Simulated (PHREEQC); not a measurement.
## Acid mine or pickling water (model solution)

Model water analysis in mg/L, 44 °C, pH 3.71, pe 12.7: Na 333; K 1.14; Ca 603; Mg 18.6; Cl 477; S(6) as SO4 1520; Cu(2) 3.22; Mn(2) 14; Si as SiO2 1.52; Sr 0.562; Ba 2.75; Pb 251.

Valence states are taken as typed.

Computed with PHREEQC (ion-association model, phreeqc.dat).

| Item | Result |
|---|---|
| ionic strength | 0.0587 mol/kgw |
| specific conductance | 5620 µS/cm |
| density | 0.994 g/cm³ |
| total alkalinity | -0.400 meq/kg |
| charge-balance error | 6.2 % |

```
species  molality  activity   log γ
-------  --------  --------  ------
Na+        0.0142    0.0115  -0.092
Cl-        0.0133    0.0106  -0.098
Ca+2       0.0109   0.00480  -0.356
SO4-2      0.0102   0.00436  -0.368
CaSO4     0.00420   0.00426   0.006
PbSO4    0.000511  0.000518   0.006
Pb+2     0.000501  0.000211  -0.375
Mg+2     0.000445  0.000202  -0.343
NaSO4-   0.000345  0.000281  -0.089
MgSO4    0.000322  0.000327   0.006
H+       0.000231  0.000195  -0.074
PbCl+    0.000173  0.000139  -0.094
Mn+2     0.000169   7.65e-5  -0.345
HSO4-    0.000160  0.000129  -0.094
MnSO4     8.22e-5   8.33e-5   0.006
```

This is a speciation only: nothing precipitates in the calculation. Saturation is exceeded, for instance for Barite, Anglesite; the values hold only as long as no solid forms. Away from 25 °C the constants follow the database's enthalpies or fits; those with neither stay at their 25 °C values.
